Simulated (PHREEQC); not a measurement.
PHREEQC input (ion-association model, wateq4f.dat):

```
SOLUTION 1
  temp 20
  units mmol/kgw
  pH 7 charge
  F 4.11
  N(-3) 0.41
END
```

Output (species under 1e-08 mol/kgw left out):

```
Initial solution 1.

-----------------------------Solution composition------------------------------

	Elements           Molality       Moles

	F                 4.110e-03   4.110e-03
	N(-3)             4.100e-04   4.100e-04

----------------------------Description of solution----------------------------

                                       pH  =   2.936      Charge balance
                                       pe  =   4.000
                        Activity of water  =   1.000
                 Ionic strength (mol/kgw)  =   1.619e-03
                       Mass of water (kg)  =   1.000e+00
                 Total alkalinity (eq/kg)  =  -3.700e-03
                       Temperature (°C)  =  20.00
                  Electrical balance (eq)  =  -1.273e-16
 Percent error, 100*(Cat-|An|)/(Cat+|An|)  =  -0.00
                               Iterations  =   7
                                  Total H  = 1.110178e+02
                                  Total O  = 5.550622e+01

----------------------------Distribution of species----------------------------

                                               Log       Log       Log    mole V
   Species          Molality    Activity  Molality  Activity     Gamma  cm³/mol

   H+              1.209e-03   1.159e-03    -2.918    -2.936    -0.018      0.00
   H2O             5.551e+01   9.999e-01     1.744    -0.000     0.000     18.05
F             4.110e-03
   HF              2.440e-03   2.440e-03    -2.613    -2.613     0.000     (0)
   F-              1.605e-03   1.534e-03    -2.795    -2.814    -0.019     (0)
   H2F2            1.854e-05   1.855e-05    -4.732    -4.732     0.000     (0)
   HF2-            1.441e-05   1.378e-05    -4.841    -4.861    -0.019     (0)
N(-3)         4.100e-04
   NH4+            4.100e-04   3.922e-04    -3.387    -3.407    -0.019     (0)

------------------------------Saturation indices-------------------------------

  Phase               SI** log IAP   log K(293 K,   1 atm)

  H2(g)           -13.87    -17.00   -3.13  H2
  H2O(g)           -1.64     -0.00    1.64  H2O
  NH3(g)          -11.74     -9.87    1.87  NH3
  O2(g)           -57.17    -60.02   -2.85  O2

**For a gas, SI = log10(fugacity). Fugacity = pressure * phi / 1 atm.
  For ideal gases, phi = 1.
```

No solid was allowed to form. Rows of some solids may be left out of the saturation table. The pe isn't typed and stays at its default of 4, so the indices of metals, sulfur and redox gases mean little.
